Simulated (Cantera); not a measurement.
Feed: 1 mol Ti, 0.24 mol C₃H₈, 1.2 mol NH₃, held at 0.460 bar.

Equilibrium computed with Cantera from the NASA thermochemical tables; the gas is ideal and each condensed phase is pure. Candidate condensed phases: C, C₆H₆, C₇H₈, C₈H₁₈, Ti, TiC, TiN; 93 gas species. Mutual solubility and eutectic melting of coexisting phases are not modelled. TiN, TiC: taken at fixed stoichiometry. Condensed phases not in the tables: solid solutions among these carbides, nitrides and lower oxides. The numbers say what is thermodynamically allowed, not how fast it happens.

Problem. At 1598 K, list the 5 most abundant gas species with their mole fractions, and the condensed phases.

Solution. H₂ 0.924, N₂ 0.0744, CH₄ 0.000647, HCN 0.000530, H 7.55e-5. Condensed: C(graphite) + TiC(s) + TiN(s).
